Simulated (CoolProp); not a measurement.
The fluid at 293.15 K and 18 MPa (liquid) is heated at constant pressure to 324.4 K. The same conditions are run with several fluids, on thermodynamics alone (safety and materials aside).

Computed with CoolProp (reference Helmholtz-energy equation of state of each fluid (dimethyl carbonate: Zhou 2011; methanol: de Reuck 1993; hydrogen sulfide: Lemmon 2006; isopentane: Lemmon 2006; isobutane: Bücker 2006)).

Problem. Rank dimethyl carbonate, methanol, hydrogen sulfide, isopentane, isobutane by heat (kJ/kg), highest first.

Solution. methanol (80.7), isobutane (73.7), isopentane (70.7), hydrogen sulfide (64.7), dimethyl carbonate (57.2)

| fluid | final density (kg/m³) |
|---|---|
| dimethyl carbonate | 1050 |
| methanol | 780 |
| hydrogen sulfide | 757 |
| isopentane | 614 |
| isobutane | 554 |
